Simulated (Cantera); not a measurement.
Feed: 1 mol SiO₂, a varied amount of CO, 5.7 mol N₂, 1.6 mol CH₄, equilibrated at 4.00 bar.

These are equilibrium values from Cantera (NASA tables, ideal gas, pure condensed phases), not measurements of a reactor. Candidate condensed phases: C, C₆H₆, C₇H₈, C₈H₁₈, H₂O, Si, SiC, SiO₂, Si₂N₂O, Si₃N₄; 151 gas species. N₂ is the only nitrogen source here; it is nearly inert below about 1500 K, so the nitride shown seldom forms there in practice. Mutual solubility and eutectic melting of coexisting phases are not modelled. The tables hold silica as quartz up to 1696 K and as liquid above; real silica turns to tridymite and cristobalite and melts near 1996 K. Rates play no part.

### Question
What condenses at these points (T in K, n(CO) in mol): (1448, 2.7); (1748, 1.5); (1548, 1.5); (1498, 6.1); (1648, 2.7); (1598, 1.5)?

### Answer
| T (K) | n(CO) in mol | condensed phases | Si condensed (%) |
|---|---|---|---|
| 1448 | 2.7 | C + SiO₂ | 100.0 |
| 1748 | 1.5 | C + Si₂N₂O | 99.9 |
| 1548 | 1.5 | C + SiO₂ + Si₂N₂O | 100.0 |
| 1498 | 6.1 | C + SiO₂ | 100.0 |
| 1648 | 2.7 | C + Si₂N₂O | 100.0 |
| 1598 | 1.5 | C + Si₂N₂O | 100.0 |
